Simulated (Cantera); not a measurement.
Predominance diagram of Ba at 1800 K against the partial pressures of O2 and H2O (log10, bar). Standard-state values (1 bar) from the NASA 1993 polynomials, evaluated with Cantera. Candidates: Ba(l), BaO(s), Ba(OH)2(l). Only these pure phases compete in this equilibrium. Not in the tables: the peroxide.

Which phase is stable at these pairs, and which metal-bearing vapour leads over it? (-12.2, -6.6); (1, -7.5); (-14.6, -6.6); (-1.4, -4.1); (-0.2, -0.7); (-3.8, -7.5); (-21.8, -6.6)


| log p(O2) | log p(H2O) | phase | chief vapour | log p (bar) |
|---|---|---|---|---|
| -12.2 | -6.6 | BaO(s) | Ba | -5.3 |
| 1 | -7.5 | BaO(s) | Ba(OH)2 | -9.6 |
| -14.6 | -6.6 | BaO(s) | Ba | -4.1 |
| -1.4 | -4.1 | BaO(s) | Ba(OH)2 | -6.2 |
| -0.2 | -0.7 | BaO(s) | Ba(OH)2 | -2.8 |
| -3.8 | -7.5 | BaO(s) | BaOH | -9.1 |
| -21.8 | -6.6 | BaO(s) | Ba | -0.5 |
